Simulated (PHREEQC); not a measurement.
PHREEQC input (ion-association model, phreeqc.dat):

```
SOLUTION 1
  temp 65
  units mol/kgw
  pH 7 charge
  F 0.0949
  Na 0.0948
  Si 0.0018
  P 0.0011
  C(4) 0.0019
END
```

Output:

```
Initial solution 1.

-----------------------------Solution composition------------------------------

	Elements           Molality       Moles

	C(4)              1.900e-03   1.900e-03
	F                 9.490e-02   9.490e-02
	Na                9.480e-02   9.480e-02
	P                 1.100e-03   1.100e-03
	Si                1.800e-03   1.800e-03

----------------------------Description of solution----------------------------

                                       pH  =   5.723      Charge balance
                                       pe  =   4.000
    Specific Conductance (µS/cm,  65°C)  = 16281
                        Density (g/cm³)  =   0.98471
                               Volume (L)  =   1.01993
                        Activity of water  =   0.997
                 Ionic strength (mol/kgw)  =   9.247e-02
                       Mass of water (kg)  =   1.000e+00
                 Total alkalinity (eq/kg)  =  -1.200e-03
                       Total CO2 (mol/kg)  =   1.900e-03
                       Temperature (°C)  =  65.00
                  Electrical balance (eq)  =   1.600e-15
 Percent error, 100*(Cat-|An|)/(Cat+|An|)  =   0.00
                               Iterations  =  13
                                  Total H  = 1.110216e+02
                                  Total O  = 5.552089e+01

----------------------------Distribution of species----------------------------

                                               Log       Log       Log    mole V
   Species          Molality    Activity  Molality  Activity     Gamma  cm³/mol

   H+              2.317e-06   1.894e-06    -5.635    -5.723    -0.088      0.00
   OH-             8.793e-08   6.614e-08    -7.056    -7.180    -0.124     -3.61
   H2O             5.551e+01   9.968e-01     1.744    -0.001     0.000     18.37
C(4)          1.900e-03
   CO2             1.401e-03   1.431e-03    -2.854    -2.844     0.009     36.47
   HCO3-           4.867e-04   3.793e-04    -3.313    -3.421    -0.108     26.29
   NaHCO3          1.220e-05   1.246e-05    -4.914    -4.904     0.009      1.80
   NaCO3-          1.502e-07   1.157e-07    -6.823    -6.937    -0.113      0.64
   (CO2)2          1.053e-07   1.076e-07    -6.977    -6.968     0.009     72.95
   CO3-2           3.984e-08   1.471e-08    -7.400    -7.833    -0.433     -5.39
F             9.490e-02
   F-              8.963e-02   6.742e-02    -1.048    -1.171    -0.124     -1.60
   NaF             2.709e-03   2.767e-03    -2.567    -2.558     0.009      8.23
   HF              4.060e-04   4.147e-04    -3.392    -3.382     0.009     13.65
   SiF6-2          3.061e-04   1.100e-04    -3.514    -3.959    -0.445     44.23
   HF2-            1.595e-04   1.229e-04    -3.797    -3.911    -0.113     22.93
H(0)          3.499e-23
   H2              1.750e-23   1.787e-23   -22.757   -22.748     0.009     28.58
Na            9.480e-02
   Na+             9.207e-02   7.132e-02    -1.036    -1.147    -0.111      0.18
   NaF             2.709e-03   2.767e-03    -2.567    -2.558     0.009      8.23
   NaHCO3          1.220e-05   1.246e-05    -4.914    -4.904     0.009      1.80
   NaHPO4-         5.593e-06   4.359e-06    -5.252    -5.361    -0.108     42.85
   NaCO3-          1.502e-07   1.157e-07    -6.823    -6.937    -0.113      0.64
   NaOH            4.618e-19   4.717e-19   -18.336   -18.326     0.009     (0)
O(0)          6.117e-36
   O2              3.058e-36   3.124e-36   -35.515   -35.505     0.009     32.59
P             1.100e-03
   H2PO4-          1.007e-03   7.847e-04    -2.997    -3.105    -0.108     32.52
   HPO4-2          8.726e-05   3.135e-05    -4.059    -4.504    -0.445      5.75
   NaHPO4-         5.593e-06   4.359e-06    -5.252    -5.361    -0.108     42.85
   H3PO4           3.262e-07   3.332e-07    -6.487    -6.477     0.009     48.79
   PO4-3           1.785e-10   1.510e-11    -9.748   -10.821    -1.073    -25.02
Si            1.800e-03
   H4SiO4          1.493e-03   1.526e-03    -2.826    -2.817     0.009     49.88
   SiF6-2          3.061e-04   1.100e-04    -3.514    -3.959    -0.445     44.23
   H3SiO4-         4.652e-07   3.535e-07    -6.332    -6.452    -0.119     28.21
   H2SiO4-2        2.692e-13   9.936e-14   -12.570   -13.003    -0.433     (0)

------------------------------Saturation indices-------------------------------

  Phase               SI** log IAP   log K(338 K,   1 atm)

  Chalcedony        0.33     -2.81   -3.14  SiO2
  CO2(g)           -1.03     -2.84   -1.82  CO2
  H2(g)           -19.61    -22.75   -3.14  H2
  H2O(g)           -0.61     -0.00    0.61  H2O
  O2(g)           -32.43    -35.51   -3.08  O2
  Quartz            0.65     -2.81   -3.46  SiO2
  SiO2(a)          -0.39     -2.81   -2.42  SiO2

**For a gas, SI = log10(fugacity). Fugacity = pressure * phi / 1 atm.
  For ideal gases, phi = 1.
```

Precipitation was switched off in this run. Examples of supersaturated solids here: Quartz (slow to form), Chalcedony (slow to form). Others may be too. Species that the database lacks are ignored. Constants without temperature data keep their 25 °C values here. SiF6-2 is the database's only silicon fluoride. Rows of some solids may be left out of the saturation table. The pe isn't typed and stays at its default of 4, so the indices of metals, sulfur and redox gases mean little. Solids whose constants lack an enthalpy keep their 25 °C log K in the table.
